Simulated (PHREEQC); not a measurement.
PHREEQC input (Pitzer model, pitzer.dat):

```
SOLUTION 1
  temp 50
  units mol/kgw
  pH 7 charge
  Cl 1.9
  Na 3.88
  S(6) 0.99
END
```

Output (species under 1e-10 mol/kgw left out):

```
Initial solution 1.

-----------------------------Solution composition------------------------------

	Elements           Molality       Moles

	Cl                1.900e+00   1.900e+00
	Na                3.880e+00   3.880e+00
	S(6)              9.900e-01   9.900e-01

----------------------------Description of solution----------------------------

                                       pH  =   6.996      Charge balance
                                       pe  =   4.000
    Specific Conductance (µS/cm,  50°C)  = 226842
                        Density (g/cm³)  =   1.15733
                               Volume (L)  =   1.08151
                        Activity of water  =   0.895
                 Ionic strength (mol/kgw)  =   4.870e+00
                       Mass of water (kg)  =   1.000e+00
                 Total alkalinity (eq/kg)  =   4.508e-16
                       Temperature (°C)  =  50.00
                  Electrical balance (eq)  =   2.900e-13
 Percent error, 100*(Cat-|An|)/(Cat+|An|)  =   0.00
                               Iterations  =  12
                         Gamma iterations  =   5
                      Osmotic coefficient  =   0.91412
                         Density of water  =   0.98803
                                  Total H  = 1.110124e+02
                                  Total O  = 5.946622e+01

----------------------------Distribution of species----------------------------

                                                    MacInnes  MacInnes
                                MacInnes       Log       Log       Log    mole V
   Species          Molality    Activity  Molality  Activity     Gamma  cm³/mol

   OH-             1.036e-06   4.854e-07    -5.985    -6.314    -0.329      4.11
   H+              9.703e-08   1.009e-07    -7.013    -6.996     0.017      0.00
   H2O             5.551e+01   8.945e-01     1.744    -0.048     0.000     18.23
Cl            1.900e+00
   Cl-             1.900e+00   1.158e+00     0.279     0.064    -0.215     20.25
Na            3.880e+00
   Na+             3.880e+00   2.633e+00     0.589     0.420    -0.168      1.39
S(6)          9.900e-01
   SO4-2           9.900e-01   1.908e-02    -0.004    -1.719    -1.715     25.76
   HSO4-           9.390e-07   3.779e-07    -6.027    -6.423    -0.395     43.17

------------------------------Saturation indices-------------------------------

  Phase               SI** log IAP   log K(323 K,   1 atm)

  H2O(g)           -0.96     -0.05    0.92  H2O
  Halite           -1.13      0.48    1.62  NaCl
  Mirabilite       -1.00     -1.36   -0.36  Na2SO4:10H2O
  Thenardite       -0.46     -0.88   -0.42  Na2SO4

**For a gas, SI = log10(fugacity). Fugacity = pressure * phi / 1 atm.
  For ideal gases, phi = 1.
```

No solid was allowed to form. Complexes and solids missing from the database can't appear. Away from 25 °C the constants follow the database's enthalpies or fits; those with neither stay at their 25 °C values. Rows of some solids may be left out of the saturation table. The pe isn't typed and stays at its default of 4, so the indices of metals, sulfur and redox gases mean little. Solids whose constants lack an enthalpy keep their 25 °C log K in the table.
